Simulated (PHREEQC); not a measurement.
**Polishing slurry liquid (model solution)**

A solution holds 0.26 mol/kgw K2CO3, 0.00032 mol/kgw Fe(NO3)3 and 7.5e-06 mol/kgw CO2, at 25 °C. Closed to the air; pH follows from the charge balance.

Equilibrium calculation in PHREEQC: ion-association model, phreeqc.dat.

Give the saturation index SI = log(IAP/K) of Fe(OH)3(a) (Fe(OH)3), Hematite (Fe2O3), Goethite (FeOOH), before anything precipitates. Which could form?

Fe(OH)3(a) +1.60; Hematite +17.02; Goethite +7.50. Supersaturated: Fe(OH)3(a), Hematite, Goethite. (pH 11.44.)

Ionic strength above about 0.7 mol/kgw puts this run outside the model's range.

A positive SI says that a solid can form, not how fast.
